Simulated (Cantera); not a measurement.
Premixed flame

A freely propagating, adiabatic, planar premixed flame of 9.51 % C2H4, 19.0 % O2, 71.5 % N2, unburnt at 673 K and 7500 Torr; mixture-averaged transport, grid criteria slope 0.08 and curve 0.16, no radiation.

Detailed kinetics in Cantera: GRI-Mech 3.0 (53 species, 325 reactions). GRI-Mech 3.0 was tuned for natural gas; its chemistry of ethylene as a main component is partial and can be far from experiment. Burning velocities carry a grid error of a few per cent, more on coarse grids.

| z (mm) | T (K) | u (m/s) | x C2H4 | x O2 | x CH2O | x C2H6 | x H | x C2H |
|---|---|---|---|---|---|---|---|---|
| -0.0874 | 673 | 1.92 | 0.0949 | 0.190 | 2.02e-7 | <1e-8 | <1e-8 | <1e-8 |
| -0.0583 | 674 | 1.93 | 0.0947 | 0.189 | 2.38e-6 | 8.59e-8 | <1e-8 | <1e-8 |
| -0.0437 | 677 | 1.94 | 0.0944 | 0.189 | 1.14e-5 | 4.56e-7 | <1e-8 | <1e-8 |
| -0.0291 | 698 | 2.01 | 0.0932 | 0.186 | 0.000101 | 5.04e-6 | <1e-8 | <1e-8 |
| -0.0146 | 918 | 2.70 | 0.0823 | 0.163 | 0.00141 | 0.000119 | 8.34e-6 | <1e-8 |
| -0.00728 | 1289 | 3.88 | 0.0586 | 0.125 | 0.00292 | 0.000342 | 0.000271 | 5.64e-8 |
| 0 | 1711 | 5.27 | 0.0266 | 0.0780 | 0.00194 | 0.000224 | 0.00138 | 2.74e-6 |
| 0.00728 | 2008 | 6.29 | 0.00710 | 0.0434 | 0.000633 | 5.38e-5 | 0.00297 | 1.52e-5 |
| 0.0146 | 2190 | 6.91 | 0.00118 | 0.0228 | 0.000252 | 8.95e-6 | 0.00449 | 2.39e-5 |
| 0.0291 | 2342 | 7.40 | 2.45e-5 | 0.00610 | 6.47e-5 | 3.62e-7 | 0.00602 | 1.14e-5 |
| 0.0583 | 2404 | 7.57 | 1.92e-7 | 0.000688 | 5.55e-6 | <1e-8 | 0.00585 | 1.09e-6 |
| 0.117 | 2429 | 7.63 | <1e-8 | 0.000135 | 2.30e-7 | <1e-8 | 0.00445 | 3.97e-8 |
| 0.233 | 2446 | 7.68 | <1e-8 | 5.77e-5 | 3.11e-8 | <1e-8 | 0.00302 | <1e-8 |
x: mole fraction of selected species; z is measured from the peak of heat release.

```json
{
  "laminar_burning_velocity": "192 cm/s",
  "thermal_thickness": "0.0291 mm",
  "peak x(CH2O)": "0.00295",
  "peak x(C2H6)": "0.000353",
  "peak x(H)": "0.00620",
  "peak x(C2H)": "2.40e-5"
}
```
